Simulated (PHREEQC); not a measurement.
Part of a PHREEQC output (ion-association model, phreeqc.dat) (species under 1e-09 mol/kgw left out):

```
Initial solution 1.

-----------------------------Solution composition------------------------------

	Elements           Molality       Moles

	K                 5.500e-03   5.500e-03
	N(-3)             1.420e-02   1.420e-02
	Na                1.600e+00   1.600e+00
	P                 7.100e-03   7.100e-03
	S(6)              5.500e-03   5.500e-03

----------------------------Description of solution----------------------------

                                       pH  =  13.343      Charge balance
                                       pe  =   4.000
    Specific Conductance (µS/cm,  45°C)  = 323832
                        Density (g/cm³)  =   1.05431
                               Volume (L)  =   1.01033
                        Activity of water  =   0.946
                 Ionic strength (mol/kgw)  =   1.626e+00
                       Mass of water (kg)  =   1.000e+00
                 Total alkalinity (eq/kg)  =   1.602e+00
                       Temperature (°C)  =  45.00
                  Electrical balance (eq)  =  -6.916e-11
 Percent error, 100*(Cat-|An|)/(Cat+|An|)  =  -0.00
                               Iterations  =  12
                                  Total H  = 1.126283e+02
                                  Total O  = 5.712985e+01

----------------------------Distribution of species----------------------------

                                               Log       Log       Log    mole V
   Species          Molality    Activity  Molality  Activity     Gamma  cm³/mol

   OH-             1.573e+00   8.409e-01     0.197    -0.075    -0.272     -0.59
   H2O             5.551e+01   9.456e-01     1.744    -0.024     0.000     18.19
K             5.500e-03
   K+              5.486e-03   3.102e-03    -2.261    -2.508    -0.248     10.58
   KSO4-           1.354e-05   8.435e-06    -4.868    -5.074    -0.205     35.75
   KHPO4-          2.634e-08   1.641e-08    -7.579    -7.785    -0.205     40.70
N(-3)         1.420e-02
   NH3             1.420e-02   2.065e-02    -1.848    -1.685     0.163     24.85
   NH4+            9.339e-07   4.389e-07    -6.030    -6.358    -0.328     18.92
   NH4SO4-         1.724e-09   1.578e-09    -8.764    -8.802    -0.038     43.02
Na            1.600e+00
   Na+             1.597e+00   1.228e+00     0.203     0.089    -0.114      0.58
   NaSO4-          3.103e-03   1.934e-03    -2.508    -2.714    -0.205     25.57
   NaHPO4-         1.042e-05   6.495e-06    -4.982    -5.187    -0.205    180.82
P             7.100e-03
   PO4-3           7.070e-03   3.922e-05    -2.151    -4.406    -2.256    -14.71
   HPO4-2          1.995e-05   2.713e-06    -4.700    -5.566    -0.866     11.42
   NaHPO4-         1.042e-05   6.495e-06    -4.982    -5.187    -0.205    180.82
   KHPO4-          2.634e-08   1.641e-08    -7.579    -7.785    -0.205     40.70
S(6)          5.500e-03
   NaSO4-          3.103e-03   1.934e-03    -2.508    -2.714    -0.205     25.57
   SO4-2           2.383e-03   2.791e-04    -2.623    -3.554    -0.931     21.63
   KSO4-           1.354e-05   8.435e-06    -4.868    -5.074    -0.205     35.75
   NH4SO4-         1.724e-09   1.578e-09    -8.764    -8.802    -0.038     43.02

------------------------------Saturation indices-------------------------------

  Phase               SI** log IAP   log K(318 K,   1 atm)

  H2(g)           -34.78    -37.92   -3.13  H2
  H2O(g)           -1.05     -0.02    1.03  H2O
  NH3(g)           -3.10     -1.69    1.41  NH3
  O2(g)            -7.54    -10.54   -3.01  O2

**For a gas, SI = log10(fugacity). Fugacity = pressure * phi / 1 atm.
  For ideal gases, phi = 1.
```

Problem. What share of the S does its main species hold, and what mean charge does dissolved S carry?

Solution. NaSO4- holds 56 % of the S; over all its species the charge per S is -1.43.

No solid was allowed to form. Ionic strength above about 0.7 mol/kgw puts this run outside the model's range. Complexes and solids missing from the database can't appear. At this temperature some constants are extrapolated from 25 °C, and those without enthalpy data are left unchanged. Rows of some solids may be left out of the saturation table. The pe isn't typed and stays at its default of 4, so the indices of metals, sulfur and redox gases mean little. Solids whose constants lack an enthalpy keep their 25 °C log K in the table.
